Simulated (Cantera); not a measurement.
Charge: 1 mol CH3SiCl3, 0.029 mol HCl, a varied amount of H2, at 660 Pa.

Equilibrium computed with Cantera from the NASA thermochemical tables; the gas is ideal and each condensed phase is pure. Candidate condensed phases: C, C6H6, C7H8, C8H18, Si, SiC; 109 gas species. The feed counts by its element totals alone. The tables' values for SiCl3 are old estimates. Rates play no part.

### Question
What condenses at these points (T in K, n(H2) in mol): (1350, 120); (1725, 660); (1500, 240); (1350, 340); (1350, 46)?

### Answer
```csv
T (K),n(H2) in mol,condensed phases,Si condensed (%)
1350,120,SiC,99.8
1725,660,SiC,98.9
1500,240,SiC,99.8
1350,340,SiC,99.8
1350,46,C + SiC,99.8
```
